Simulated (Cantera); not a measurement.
A freely propagating, adiabatic, planar premixed flame of C2H6 : O2 : N2 = 1 : 2.33 : 7.23 (molar parts), equivalence ratio 1.5, unburnt at 673 K and 1.01 bar; mixture-averaged transport, grid criteria slope 0.08 and curve 0.16, no radiation.

Model: GRI-Mech 3.0 (53 species, 325 reactions), integrated in Cantera. Burning velocities carry a grid error of a few per cent, more on coarse grids.

Q: How do the results move with these cheaper or finer settings: unity-Lewis-number transport; multicomponent transport; multicomponent+Soret transport; grid criteria slope 0.5, curve 1; grid criteria slope 0.25, curve 0.5; grid criteria slope 0.03, curve 0.06?

A: 
| setting | laminar burning velocity | thermal thickness | peak x(CH3) | peak x(H2) | grid points |
|---|---|---|---|---|---|
| as above | 148 cm/s | 0.301 mm | 0.00665 | 0.0758 | 148 |
| unity-Lewis-number transport | 104 cm/s | 0.365 mm | 0.00474 | 0.0733 | 146 |
| multicomponent transport | 148 cm/s | 0.306 mm | 0.00663 | 0.0760 | 148 |
| multicomponent+Soret transport | 147 cm/s | 0.302 mm | 0.00657 | 0.0754 | 149 |
| grid criteria slope 0.5, curve 1 | 164 cm/s | 0.346 mm | 0.00644 | 0.0813 | 33 |
| grid criteria slope 0.25, curve 0.5 | 150 cm/s | 0.315 mm | 0.00657 | 0.0783 | 61 |
| grid criteria slope 0.03, curve 0.06 | 146 cm/s | 0.297 mm | 0.00667 | 0.0749 | 355 |
The base run took very roughly 13 core-seconds.
Unity Lewis numbers drop preferential diffusion, which matters most where H2 and H carry the flame; Soret adds thermal diffusion.
